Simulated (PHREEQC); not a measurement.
0.03 g of hydrous ferric oxide (600 m²/g; 0.2 weak and 0.005 strong sites per Fe, Dzombak-Morel constants, diffuse double layer) in 1 kg of water with 0.1 mol/kgw of an inert sodium salt and 5.5e-06 mol/kgw BaCl2 and 0.0001 mol/kgw NaF, at 25 °C; the pH is set by adding NaOH or the inert anion's acid. O2 is buffered at 0.21 atm. The system is closed to CO2. Nothing may precipitate in this run.

Base run: PHREEQC, ion-association model, wateq4f.dat. Each further column changes one thing. The table gives F sorbed (%).

```csv
pH,base,no electrostatic term (-no_edl),background salt from 0.1 to 0.01 mol/kgw,oxide from 0.03 to 0.15 g/kgw,0.00031 mol/kgw Ag2SO4 added
3,11.8,0.1,28.3,44.0,1.7
3.67,15.0,0.1,[?],[?],2.8
4.33,14.3,0.1,26.5,50.8,3.1
5.67,6.6,0.1,[?],27.3,2.7
6.33,3.2,0.1,5.5,14.4,2.0
7,1.2,0.2,1.9,[?],[?]
7.67,0.4,0.2,[?],1.9,0.3
8.33,0.1,0.2,0.1,0.6,0.1
9.67,0.0,0.0,0.0,0.0,0.0
10.33,0.0,0.0,0.0,0.0,0.0
11,0.0,0.0,0.0,0.0,0.0
```

### Question
What belongs in the gaps?

### Answer

- 3.67, background salt from 0.1 to 0.01 mol/kgw: 30.5
- 3.67, oxide from 0.03 to 0.15 g/kgw: 52.8
- 5.67, background salt from 0.1 to 0.01 mol/kgw: 11.5
- 7, oxide from 0.03 to 0.15 g/kgw: 5.8
- 7, 0.00031 mol/kgw Ag2SO4 added: 1.0
- 7.67, background salt from 0.1 to 0.01 mol/kgw: 0.5

The oxide is taken as insoluble; below pH 4 it would dissolve. In at least one series the solution becomes supersaturated in solids that the run did not let form, among them Barite, Cerargyrite, Ag2O.
